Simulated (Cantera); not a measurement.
A Cantera script and what it prints.

```python
import numpy as np
import cantera as ct

gas_names = """
    NO2 H2O NH3
""".split()
cond_names = """
    Hg(cr) Hg(L) HgO(s)
""".split()


# ... load() reads the species with a 1 bar reference pressure and builds the phases ...
species = {s.name: s for s in load("nasa_gas.yaml", gas_names) + load("nasa_condensed.yaml", cond_names)}
# Each term lists the table entries of one substance; the one whose range holds T is used.
reactions = {
    '2 NO2(g) + 3 H2O(g) + 7 Hg = 2 NH3(g) + 7 HgO':
        [(-2, ['NO2']), (-3, ['H2O']), (-7, ['Hg(cr)', 'Hg(L)']), (2, ['NH3']), (7, ['HgO(s)'])],
}


def pick(names, T):
    return next(species[n] for n in names if species[n].thermo.min_temp <= T <= species[n].thermo.max_temp)


results = []
for label, terms in reactions.items():
    print(label)
    print("     T/K   dH/kJ  dS/(J/K)   dG/kJ   log10 K")
    for T in [473, 498, 523, 548, 573, 598, 623, 648, 673, 698]:
        used = [(nu, pick(names, T)) for nu, names in terms]
        dH = sum(nu * s.thermo.h(T) for nu, s in used) / 1e6
        dS = sum(nu * s.thermo.s(T) for nu, s in used) / 1e3
        dG = dH - T * dS / 1e3
        logK = -dG * 1e6 / (ct.gas_constant * T * np.log(10))
        results.append((label, T, dH, dS, dG, logK, [s.name for _, s in used]))
        print(f"{T:8g} {dH:8.1f} {dS:8.1f} {dG:8.1f} {logK:8.2f}")
```

It prints:

```
2 NO2(g) + 3 H2O(g) + 7 Hg = 2 NH3(g) + 7 HgO
     T/K   dH/kJ  dS/(J/K)   dG/kJ   log10 K
     473    -64.2   -686.4    260.4   -28.76
     498    -62.8   -683.3    277.5   -29.11
     523    -61.2   -680.2    294.6   -29.42
     548    -59.5   -677.0    311.5   -29.70
     573    -57.6   -673.8    328.4   -29.94
     598    -55.7   -670.5    345.2   -30.16
     623    -53.8   -667.3    362.0   -30.35
     648    -51.7   -664.0    378.6   -30.52
     673    -49.6   -660.8    395.2   -30.67
     698    -47.4   -657.6    411.6   -30.80
```

Standard-state values (1 bar) from the NASA 1993 polynomials, evaluated with Cantera. Condensed species are held in their standard states even where they would react or evaporate.
